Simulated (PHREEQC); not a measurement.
Predominance of Fe at 25 °C: total Fe 5e-06 mol/kgw, in an inert sodium salt; pH is set by adding NaOH or an inert acid, and the ionic strength runs from 0.10 to 0.24 mol/kgw over the map. No CO2 enters from the air. The second axis is pe, inside the stability field of water, with full redox equilibrium. Solids allowed: Hematite, Magnetite. Others were left out.  Each point names the form that holds most of the Fe.

Model: ion-association model, wateq4f.dat, run in PHREEQC.

**Question.** Which form predominates at each of these points? (1) pH 4, pe 0.5 (Eh 0.03 V); (2) pH 13, pe -11.5 (Eh -0.68 V); (3) pH 7, pe 8 (Eh 0.47 V); (4) pH 2, pe 3.5 (Eh 0.21 V); (5) pH 10, pe -8.5 (Eh -0.50 V); (6) pH 13, pe 6.5 (Eh 0.38 V).

**Answer.** (1) Fe+2; (2) Magnetite (solid); (3) Hematite (solid); (4) Fe+2; (5) Magnetite (solid); (6) Hematite (solid).

Phases and species missing from the database can't appear, and slow reactions may keep a real system off this map.  Solid Fe(OH)2 and iron metal are not in the database.
